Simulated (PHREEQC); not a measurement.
A solution holds 29 mmol/kgw NH4HF2, 4.4 mmol/kgw (NH4)2SiF6, 50 mmol/kgw H3PO4 and 11 mmol/kgw H2SO4, at 25 °C. It is in equilibrium with CO2 at log p = -2 (atm). Otherwise closed; pH follows from the charge balance.

Computed with PHREEQC (ion-association model, wateq4f.dat).

No solid was allowed to form.

Problem. Estimate the pH.

Solution. pH 1.93.

Problem. In which forms is S present?

Solution. SO4-2 55 %, HSO4- 34 %, NH4SO4- 11 % of the S.

Species that the database lacks are ignored. wateq4f.dat counts part of the HF as a dimer, H2F2, which phreeqc.dat doesn't know; its constant is uncertain. H3PO4, which wateq4f.dat lacks, is added to it with the constant of phreeqc.dat. SiF6-2 is the database's only silicon fluoride.
